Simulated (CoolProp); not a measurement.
Vapour-liquid equilibrium of R134a (1) + CF3OCH3 (HFE-143m) (2) at 4.44 bar; x and y are mole fractions of (1).

Values from CoolProp's multi-fluid Helmholtz-energy mixture model, Tillner-Roth 1994 and Akasaka 2012; pair parameters Bell 2016.

Task: Give the bubble temperature and the first vapour's composition at x = 0.05, 0.575, 0.725. Is there an azeotrope?

Result: x = 0.05: 289.3 K, y = 0.059; x = 0.575: 286.5 K, y = 0.602; x = 0.725: 286.0 K, y = 0.744. No azeotrope shows between x = 0.05 and 0.95.

Pair parameters are fitted to limited data, so mixtures are less certain than the pure fluids.
